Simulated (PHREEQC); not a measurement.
Make-up at 20 °C: 0.001 mol MgCl2, 0.002 mol Na2CO3 and 0.021 mol KCl per kg of water. Closed to the air; pH follows from the charge balance.

Equilibrium calculation in PHREEQC: ion-association model, wateq4f.dat.

No solid was allowed to form.

Q: Order these Mg species by the share of Mg that they hold, largest first: Mg+2, MgOH+, MgCO3, MgHCO3+.

A: Mg+2 (71 %), MgCO3 (24 %), MgOH+ (4.8 %), MgHCO3+ (0.19 %)

The pH is 10.67 and the ionic strength 0.0284 mol/kgw. Examples of supersaturated solids here: Brucite, Magnesite (slow to form). Others may be too.
